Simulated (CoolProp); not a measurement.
A single-stage vapour-compression cycle with R1234ze(Z): evaporating at 324.15 K (dew point), condensing at 387.15 K (bubble point), superheat 5 K, subcooling 5 K, compressor efficiency 0.7, no pressure losses. Each further row changes one setting.

The numbers come from the reference Helmholtz-energy equation of state, Akasaka 2019 in CoolProp.

```
case                              cooling COP  pressure ratio  discharge temperature (K)  refrigerating effect (kJ/kg)  volumetric capacity (kJ/m³)
--------------------------------  -----------  --------------  -------------------------  ----------------------------  ---------------------------
as stated                                2.45            4.48                      398.6                           108                         2050
evaporating temperature 329.15 K         2.79            3.89                      397.9                           111                         2430
condensing temperature 382.15 K          2.81            4.05                      393.4                           116                         2200
subcooling 10 K                          2.64            4.48                      398.6                           116                         2210
superheat 15 K                           2.53            4.48                      408.0                           118                         2140
compressor efficiency 0.6                2.10            4.48                      404.1                           108                         2050
```
